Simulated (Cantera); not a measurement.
An adiabatic, constant-pressure homogeneous reactor starts with C₂H₄ : O₂ : N₂ = 1 : 1.36 : 5.13 (molar parts), equivalence ratio 2.2, at 1400 K and 2.20 bar. Integrator tolerance rtol = 1e-08.

Detailed kinetics in Cantera: GRI-Mech 3.0 (53 species, 325 reactions). GRI-Mech 3.0 was tuned for natural gas; its chemistry of ethylene as a main component is partial and can be far from experiment.

Task: What does this change do: 0.035 parts H2 added?

Result: 
| quantity | before | after |
|---|---|---|
| time of steepest temperature rise | 25.9 µs | 22.4 µs |
| temperature at 0.500 s | 2641 K | 2637 K |
| equilibrium temperature | 2641 K | 2637 K |
| x(C₂H₄) at 0.500 s | <1e-12 (gas-phase equilibrium <1e-12) | <1e-12 (gas-phase equilibrium <1e-12) |
| x(O₂) at 0.500 s | 1.10e-5 (gas-phase equilibrium 1.10e-5) | 1.02e-5 (gas-phase equilibrium 1.02e-5) |
| x(CH₂) at 0.500 s | 1.80e-11 (gas-phase equilibrium 1.95e-11) | 1.84e-11 (gas-phase equilibrium 1.99e-11) |
| x(NO) at 0.500 s | 0.000177 (gas-phase equilibrium 0.000177) | 0.000170 (gas-phase equilibrium 0.000170) |
| x(NO₂) at 0.500 s | 1.47e-9 (gas-phase equilibrium 1.47e-9) | 1.36e-9 (gas-phase equilibrium 1.36e-9) |

Task: What does this change do: constant volume in place of constant pressure?

Result: 
| quantity | before | after |
|---|---|---|
| time of steepest temperature rise | 25.9 µs | 25.9 µs |
| temperature at 0.500 s | 2641 K | 2957 K |
| equilibrium temperature | 2641 K | 2957 K |
| x(C₂H₄) at 0.500 s | <1e-12 (gas-phase equilibrium <1e-12) | <1e-12 (gas-phase equilibrium <1e-12) |
| x(O₂) at 0.500 s | 1.10e-5 (gas-phase equilibrium 1.10e-5) | 4.97e-5 (gas-phase equilibrium 4.97e-5) |
| x(CH₂) at 0.500 s | 1.80e-11 (gas-phase equilibrium 1.95e-11) | 1.53e-10 (gas-phase equilibrium 1.63e-10) |
| x(NO) at 0.500 s | 0.000177 (gas-phase equilibrium 0.000177) | 0.000586 (gas-phase equilibrium 0.000586) |
| x(NO₂) at 0.500 s | 1.47e-9 (gas-phase equilibrium 1.47e-9) | 1.29e-8 (gas-phase equilibrium 1.29e-8) |
